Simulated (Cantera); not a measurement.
# Thermodynamics of oxide etching and cleaning by halides, feed MgO + F2 + O2 + H2S

A closed system holds: 1 mol MgO, 16 mol F2, 18 mol O2, 0.22 mol H2S, at 6.90 Pa.

Method: chemical equilibrium by Gibbs-energy minimisation in Cantera with the NASA 1993 tables (ideal gas, pure condensed phases). Candidate condensed phases: H2O, H2SO4, Mg, MgF2, MgO, Mg(OH)2, MgS, MgSO4, S; 53 gas species. The tables' values for SOF2 are old estimates; treat these amounts as uncertain. Kinetics and transport are ignored.

From 748 K to 1248 K the condensed part is MgF2(s).

```csv
T (K),x F,x O2,x F2,x HF,x SF6,x SO2F2,x MgF2,x SOF2,n MgF2(s)
748,0.220,0.495,0.267,0.0118,0.00588,<1e-12,<1e-12,<1e-12,1.00
798,0.380,0.450,0.154,0.0107,0.00535,<1e-12,1.68e-12,<1e-12,1.00
848,0.507,0.415,0.0636,0.00987,0.00494,<1e-12,5.25e-11,<1e-12,1.00
898,0.565,0.399,0.0217,0.00948,0.00474,<1e-12,1.11e-9,<1e-12,1.00
948,0.586,0.393,0.00728,0.00935,0.00468,1.53e-10,1.68e-8,<1e-12,1.000
998,0.592,0.391,0.00261,0.00931,0.00465,2.15e-8,1.93e-7,3.54e-12,1.000
1048,0.594,0.391,0.00102,0.00929,0.00464,1.94e-6,1.74e-6,1.09e-9,1.000
1098,0.595,0.390,0.000432,0.00928,0.00452,0.000114,1.28e-5,1.97e-7,0.999
1148,0.601,0.385,0.000200,0.00922,0.00226,0.00231,7.83e-5,1.11e-5,0.996
1198,0.605,0.381,9.82e-5,0.00916,0.000143,0.00435,0.000410,5.36e-5,0.980
1248,0.605,0.380,5.03e-5,0.00914,6.09e-6,0.00439,0.00187,0.000128,0.910
```
x: gas mole fraction; n: condensed amount in mol.
